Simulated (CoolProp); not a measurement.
A single-stage vapour-compression cycle with the fluid: evaporating at 266.15 K (dew point), condensing at 329.15 K (bubble point), superheat 5 K, subcooling 8 K, compressor efficiency 0.9, no pressure losses. The same conditions are run with several fluids, on thermodynamics alone (safety and materials aside).

Values from CoolProp's reference Helmholtz-energy equation of state of each fluid (n-perfluorobutane: Gao 2022; R22: Kamei 1995; R407C: Lemmon 2003; ammonia: Gao 2020; isopentane: Lemmon 2006; R1234yf: Lemmon 2022). Blends and air are pseudo-pure fits.

| fluid | cooling COP | pressure ratio | discharge temperature (K) | refrigerating effect (kJ/kg) | volumetric capacity (kJ/m³) |
|---|---|---|---|---|---|
| n-perfluorobutane | ? | 7.87 | 329.2 | 40.6 | 368 |
| R22 | ? | ? | 367.4 | 146 | 2400 |
| R407C | 2.48 | 7.09 | 361.4 | 137 | 2060 |
| ammonia | 3.00 | ? | 437.2 | 1040 | 2710 |
| isopentane | 3.07 | 9.66 | 329.2 | 252 | 207 |
| R1234yf | 2.66 | 6.06 | 332.8 | ? | 1310 |

Q: Fill in the missing entries.

A: 
- n-perfluorobutane, cooling COP: 2.15
- R22, cooling COP: 2.89
- R22, pressure ratio: 5.65
- ammonia, pressure ratio: 7.23
- R1234yf, refrigerating effect (kJ/kg): 96.5

The compression ends wet for: n-perfluorobutane; isopentane.
